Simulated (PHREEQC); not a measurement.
PHREEQC input (ion-association model, wateq4f.dat):

```
SOLUTION 1
  temp 25
  units mmol/kgw
  pH 7 charge
  F 2.07
  Na 0.37
  S(6) 0.63
END
```

Output:

```
Initial solution 1.

-----------------------------Solution composition------------------------------

	Elements           Molality       Moles

	F                 2.070e-03   2.070e-03
	Na                3.700e-04   3.700e-04
	S(6)              6.300e-04   6.300e-04

----------------------------Description of solution----------------------------

                                       pH  =   2.845      Charge balance
                                       pe  =   4.000
                        Activity of water  =   1.000
                 Ionic strength (mol/kgw)  =   2.436e-03
                       Mass of water (kg)  =   1.000e+00
                 Total alkalinity (eq/kg)  =  -2.960e-03
                       Temperature (°C)  =  25.00
                  Electrical balance (eq)  =  -8.435e-17
 Percent error, 100*(Cat-|An|)/(Cat+|An|)  =  -0.00
                               Iterations  =   7
                                  Total H  = 1.110154e+02
                                  Total O  = 5.550874e+01

----------------------------Distribution of species----------------------------

                                               Log       Log       Log    mole V
   Species          Molality    Activity  Molality  Activity     Gamma  cm³/mol

   H+              1.505e-03   1.430e-03    -2.823    -2.845    -0.022      0.00
   OH-             7.392e-12   6.998e-12   -11.131   -11.155    -0.024     (0)
   H2O             5.551e+01   9.999e-01     1.744    -0.000     0.000     18.07
F             2.070e-03
   HF              1.375e-03   1.376e-03    -2.862    -2.861     0.000     (0)
   F-              6.776e-04   6.414e-04    -3.169    -3.193    -0.024     (0)
   H2F2            4.932e-06   4.934e-06    -5.307    -5.307     0.000     (0)
   HF2-            3.578e-06   3.387e-06    -5.446    -5.470    -0.024     (0)
   NaF             1.290e-07   1.290e-07    -6.889    -6.889     0.000     (0)
H(0)          2.896e-17
   H2              1.448e-17   1.449e-17   -16.839   -16.839     0.000     (0)
Na            3.700e-04
   Na+             3.690e-04   3.496e-04    -3.433    -3.456    -0.023     (0)
   NaSO4-          8.388e-07   7.953e-07    -6.076    -6.099    -0.023     (0)
   NaF             1.290e-07   1.290e-07    -6.889    -6.889     0.000     (0)
O(0)          0.000e+00
   O2              0.000e+00   0.000e+00   -58.702   -58.702     0.000     (0)
S(6)          6.300e-04
   SO4-2           5.625e-04   4.538e-04    -3.250    -3.343    -0.093     (0)
   HSO4-           6.662e-05   6.312e-05    -4.176    -4.200    -0.023     (0)
   NaSO4-          8.388e-07   7.953e-07    -6.076    -6.099    -0.023     (0)

------------------------------Saturation indices-------------------------------

  Phase               SI** log IAP   log K(298 K,   1 atm)

  H2(g)           -13.69    -16.84   -3.15  H2
  H2O(g)           -1.51     -0.00    1.51  H2O
  Mirabilite       -9.14    -10.26   -1.11  Na2SO4:10H2O
  O2(g)           -55.81    -58.70   -2.89  O2
  Thenardite      -10.08    -10.26   -0.18  Na2SO4

**For a gas, SI = log10(fugacity). Fugacity = pressure * phi / 1 atm.
  For ideal gases, phi = 1.
```

Precipitation was switched off in this run. Complexes and solids missing from the database can't appear. Rows of some solids may be left out of the saturation table. The pe isn't typed and stays at its default of 4, so the indices of metals, sulfur and redox gases mean little.
